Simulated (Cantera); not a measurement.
A freely propagating, adiabatic, planar premixed flame of C₂H₆ : O₂ : N₂ = 1 : 3.18 : 14.6 (molar parts), unburnt at 398 K and 1.01 bar; multicomponent+Soret transport, grid criteria slope 0.08 and curve 0.16, no radiation.

Cantera simulation using GRI-Mech 3.0 (53 species, 325 reactions); the numbers are that mechanism's predictions, not measurements. Burning velocities carry a grid error of a few per cent, more on coarse grids.

x: mole fraction of selected species; z is measured from the peak of heat release.

```
z (mm)  T (K)  u (m/s)   x C₂H₆     x O₂  x CH₃   x H₂O₂      x CO    x C₂H₄
------  -----  -------  -------  -------  -----  -------  --------  --------
-1.29     398    0.474   0.0532    0.169  <1e-8  5.33e-8   3.85e-6   1.79e-7
-0.862    400    0.477   0.0532    0.169  <1e-8  7.03e-7   5.07e-5   3.29e-6
-0.646    409    0.489   0.0531    0.168  <1e-8  4.16e-6  0.000305   2.70e-5
-0.431    479    0.575   0.0521    0.163      …  2.89e-5   0.00239  0.000317
-0.215    890     1.09   0.0375    0.127      …  9.90e-5    0.0175   0.00323
-0.108   1290     1.62   0.0167   0.0873      …  5.32e-5    0.0358   0.00529
0        1664     2.12  0.00107   0.0443      …  1.42e-6    0.0543   0.00231
0.108    1811     2.31  2.32e-6   0.0207      …  2.74e-7    0.0528   9.13e-5
0.215    1854     2.35    <1e-8   0.0127      …  2.43e-7    0.0443   1.10e-6
0.431    1899     2.40    <1e-8  0.00864      …  1.98e-7    0.0361     <1e-8
0.862    1953     2.46    <1e-8  0.00644  <1e-8  1.44e-7    0.0324     <1e-8
1.72     2010     2.52    <1e-8  0.00445  <1e-8  9.54e-8    0.0305     <1e-8
3.45     2060     2.58    <1e-8  0.00263  <1e-8  5.87e-8    0.0286     <1e-8
```

Problem. Complete the blanks.

Solution. 
- -0.431, x CH₃: 2.93e-8
- -0.215, x CH₃: 8.39e-5
- -0.108, x CH₃: 0.00129
- 0, x CH₃: 0.00169
- 0.108, x CH₃: 0.000123
- 0.215, x CH₃: 4.77e-6
- 0.431, x CH₃: 1.34e-8
